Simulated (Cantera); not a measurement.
Premixed flame

A freely propagating, adiabatic, planar premixed flame of C2H6 : O2 : N2 = 1.3 : 2.33 : 8.77 (molar parts), unburnt at 650 K and 1.00 bar; mixture-averaged transport, grid criteria slope 0.08 and curve 0.16, no radiation.

Model: GRI-Mech 3.0 (53 species, 325 reactions), integrated in Cantera. Burning velocities carry a grid error of a few per cent, more on coarse grids.

```
z (mm)  T (K)  u (m/s)    x C2H6      x O2     x CH4    x CH2O    x H2O2      x O
------  -----  -------  --------  --------  --------  --------  --------  -------
-2.22     651    0.464     0.104     0.186   1.22e-5   6.82e-7   5.20e-7    <1e-8
-1.48     655    0.472     0.103     0.184   8.00e-5   6.49e-6   3.86e-6    <1e-8
-1.11     671    0.488     0.101     0.180  0.000300   3.41e-5   1.61e-5    <1e-8
-0.739    746    0.555    0.0959     0.169   0.00133  0.000227   7.89e-5    <1e-8
-0.369   1050    0.819    0.0675     0.127   0.00583   0.00152  0.000301  1.02e-7
-0.185   1344     1.09    0.0308    0.0831    0.0107   0.00240  0.000138  5.74e-6
0        1630     1.36   0.00396    0.0396    0.0130  0.000845   3.44e-6  3.24e-5
0.185    1796     1.52  0.000222    0.0159   0.00944  0.000167   4.28e-7  2.74e-5
0.369    1871     1.59   5.04e-5   0.00670   0.00688   6.64e-5   1.30e-7  1.30e-5
0.739    1922     1.63   1.30e-5   0.00162   0.00515   2.27e-5   2.40e-8  2.66e-6
1.48     1940     1.65   3.38e-6  0.000237   0.00439   7.97e-6     <1e-8  3.16e-7
2.95     1943     1.65   1.43e-6   1.82e-5   0.00389   4.35e-6     <1e-8  7.31e-8
5.91     1940     1.65   9.62e-7   5.04e-7   0.00338   3.32e-6     <1e-8  5.43e-8
```
x: mole fraction of selected species; z is measured from the peak of heat release.

```json
{
  "laminar_burning_velocity": "46.0 cm/s",
  "thermal_thickness": "0.739 mm",
  "peak x(CH4)": "0.0132",
  "peak x(CH2O)": "0.00243",
  "peak x(H2O2)": "0.000308",
  "peak x(O)": "3.53e-5"
}
```
